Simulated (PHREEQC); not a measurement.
Predominance of Mn at 10 °C: total Mn 3e-06 mol/kgw, in an inert sodium salt; pH is set by adding NaOH or an inert acid, and the ionic strength runs from 0.010 to 0.44 mol/kgw over the map. No CO2 enters from the air. The second axis is log10 of total C(4) in mol/kgw; Mn is present as Mn(2), closed to oxygen. Solids allowed: Rhodochrosite, Pyrochroite. Others were left out.  Each point names the form that holds most of the Mn.

The numbers come from PHREEQC with the ion-association model, wateq4f.dat.

```
log total C(4) | pH from 1 to 9 in steps of 0.5
    -1 | 1 1 1 1 1 1 1 1 1 1 1 3 3 3 2 2 2
 -1.42 | 1 1 1 1 1 1 1 1 1 1 1 1 3 3 2 2 2
 -1.83 | 1 1 1 1 1 1 1 1 1 1 1 1 1 1 2 2 2
 -2.25 | 1 1 1 1 1 1 1 1 1 1 1 1 1 1 2 2 2
 -2.67 | 1 1 1 1 1 1 1 1 1 1 1 1 1 1 1 2 2
 -3.08 | 1 1 1 1 1 1 1 1 1 1 1 1 1 1 1 1 2
  -3.5 | 1 1 1 1 1 1 1 1 1 1 1 1 1 1 1 1 1
 -3.92 | 1 1 1 1 1 1 1 1 1 1 1 1 1 1 1 1 1
 -4.33 | 1 1 1 1 1 1 1 1 1 1 1 1 1 1 1 1 1
 -4.75 | 1 1 1 1 1 1 1 1 1 1 1 1 1 1 1 1 1
 -5.17 | 1 1 1 1 1 1 1 1 1 1 1 1 1 1 1 1 1
 -5.58 | 1 1 1 1 1 1 1 1 1 1 1 1 1 1 1 1 1
    -6 | 1 1 1 1 1 1 1 1 1 1 1 1 1 1 1 1 1
```

Key: 1 = Mn+2, 2 = Rhodochrosite (solid), 3 = MnHCO3+.

Phases and species missing from the database can't appear, and slow reactions may keep a real system off this map. At this temperature some constants are extrapolated from 25 °C, and those without enthalpy data are left unchanged.
